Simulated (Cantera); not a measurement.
Source: NASA polynomial tables (part measured, part estimated), evaluated in Cantera. Values are per mole of reaction as written; species without (g) are pure solids or liquids, kept so even where they would boil at 1 bar.

6 Si3N4 + 7 O3(g) ⇌ 9 Si2N2O + 6 NO2(g)

```tsv
T (K)	ΔH° (kJ)	ΔS° (J/K)	ΔG° (kJ)	log10 K
300	-4846.2	-495.6	-4697.5	817.89
1900	-4786.4	-401.5	-4023.7	110.62
1925	-4787.2	-401.9	-4013.6	108.91
1950	-4787.9	-402.3	-4003.6	107.24
1975	(withheld)	(withheld)	(withheld)	(withheld)
2000	(withheld)	(withheld)	(withheld)	(withheld)
```

Task: Fill in the missing entries.

Result: 
- 1975, ΔH° (kJ): -4788.8
- 1975, ΔS° (J/K): -402.7
- 1975, ΔG° (kJ): -3993.5
- 1975, log10 K: 105.62
- 2000, ΔH° (kJ): -4789.6
- 2000, ΔS° (J/K): -403.1
- 2000, ΔG° (kJ): -3983.4
- 2000, log10 K: 104.03
